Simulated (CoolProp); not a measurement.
Isopentane at 314 K and 0.889 MPa is throttled through a valve to 0.433 MPa with no heat exchange. Each further row changes one setting.

The numbers come from the reference Helmholtz-energy equation of state, Lemmon 2006 in CoolProp. It is a short technical equation, of lower accuracy than the large ones.

```csv
case,temperature change (K),final phase,final density (kg/m³)
as stated,+0.1,liquid,599
outlet pressure 0.13 MPa,-5.6,"two-phase, vapour fraction 0.041",82.5
outlet pressure 0.563 MPa,+0.1,liquid,599
```
